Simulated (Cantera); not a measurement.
What does this Cantera script print?

```python
import numpy as np
import cantera as ct

gas = ct.Solution("gri30.yaml")
gas.TPX = 475, 22000, {'C2H4': 1, 'O2': 3.53, 'N2': 13.1}
flame = ct.FreeFlame(gas, width=0.12)
flame.set_refine_criteria(ratio=3, slope=0.08, curve=0.16)
flame.transport_model = "mixture-averaged"
flame.solve(loglevel=0, auto=True)
z, T = flame.grid, flame.T
thick = (T[-1] - T[0]) / np.gradient(T, z).max()
show = ['C2H4', 'O2', 'HO2', 'NO', 'C2H6', 'N2O']
print(f"laminar burning velocity  {flame.velocity[0] * 100:.3f} cm/s")
print(f"burnt temperature         {T[-1]:.1f} K")
print(f"thermal thickness         {thick * 1e3:.4f} mm")
print(f"grid points               {len(z)}")
z0 = z[flame.heat_release_rate.argmax()]
print(f"{'z/mm':>9s}{'T/K':>9s}{'u/(m/s)':>9s}" + "".join(f"{s:>11s}" for s in show))
rows = []
for k in (-3, -2, -1.5, -1, -0.5, -0.25, 0, 0.25, 0.5, 1, 2, 4, 8):
    zz = z0 + k * thick
    rows.append([k * thick, np.interp(zz, z, T), np.interp(zz, z, flame.velocity),
                 *(np.interp(zz, z, flame.X[gas.species_index(s)]) for s in show)])
    print(f"{rows[-1][0] * 1e3:9.3f}{rows[-1][1]:9.1f}{rows[-1][2]:9.3f}" + "".join(f"{x:11.3e}" for x in rows[-1][3:]))
```

Output:

```
laminar burning velocity  184.053 cm/s
burnt temperature         2300.6 K
thermal thickness         1.0759 mm
grid points               174
     z/mm      T/K  u/(m/s)       C2H4         O2        HO2         NO       C2H6        N2O
   -3.228    475.0    1.841  5.671e-02  2.002e-01  3.340e-08  1.049e-12  4.963e-10  8.078e-16
   -2.152    475.1    1.842  5.669e-02  2.001e-01  6.871e-07  2.479e-11  1.713e-08  2.571e-14
   -1.614    476.0    1.847  5.663e-02  1.999e-01  4.617e-06  1.825e-10  1.690e-07  2.414e-13
   -1.076    485.6    1.889  5.635e-02  1.988e-01  4.253e-05  2.402e-09  3.632e-06  4.744e-12
   -0.538    713.5    2.812  4.897e-02  1.815e-01  3.872e-04  1.109e-07  2.146e-04  3.509e-10
   -0.269   1124.8    4.510  3.052e-02  1.456e-01  5.806e-04  5.202e-07  2.316e-04  2.191e-09
    0.000   1527.4    6.225  8.985e-03  1.032e-01  3.018e-04  1.619e-06  3.239e-05  8.178e-09
    0.269   1726.7    7.085  9.113e-04  7.556e-02  5.314e-05  3.420e-06  6.587e-07  1.863e-08
    0.538   1776.9    7.292  3.734e-05  6.279e-02  6.971e-06  4.941e-06  3.015e-09  2.881e-08
    1.076   1807.1    7.384  3.565e-08  5.370e-02  3.137e-06  6.671e-06  8.647e-14  3.679e-08
    2.152   1843.8    7.493  3.689e-12  4.850e-02  2.714e-06  9.145e-06  3.412e-18  3.625e-08
    4.304   1890.4    7.649  1.297e-17  4.603e-02  2.383e-06  1.395e-05  8.625e-24  3.647e-08
    8.607   1953.9    7.870  2.431e-23  4.457e-02  2.029e-06  2.311e-05  1.842e-29  3.953e-08
```

Cantera simulation using GRI-Mech 3.0 (53 species, 325 reactions); the numbers are that mechanism's predictions, not measurements. GRI-Mech 3.0 was tuned for natural gas; its chemistry of ethylene as a main component is partial and can be far from experiment. Burning velocities carry a grid error of a few per cent, more on coarse grids.
